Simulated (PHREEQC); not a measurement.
Predominance of Cd at 25 °C: total Cd 0.001 mol/kgw, in an inert sodium salt; pH is set by adding NaOH or an inert acid, and the ionic strength runs from 0.0061 to 0.54 mol/kgw over the map. No CO2 enters from the air. The second axis is log10 of total C(4) in mol/kgw; Cd is present as Cd, under 0.21 atm of O2. Solids allowed: Cd(OH)2, Otavite. Others were left out.  Each point names the form that holds most of the Cd.

The numbers come from PHREEQC with the ion-association model, wateq4f.dat.

### Question
At log total C(4) = -3.67, how does the predominant form change with pH (grid from 4 to 13, step 0.56)?

### Answer
Cd+2 at pH 4 to 8.5; Cd(OH)2 (solid) at pH 9.06 to 13.

### Question
At log total C(4) = -1, how does the predominant form change with pH (grid from 4 to 13, step 0.56)?

### Answer
Cd+2 at pH 4 to 4.56; Otavite (solid) at pH 5.12 to 11.31; Cd(OH)2 (solid) at pH 11.88 to 13.

Phases and species missing from the database can't appear, and slow reactions may keep a real system off this map.
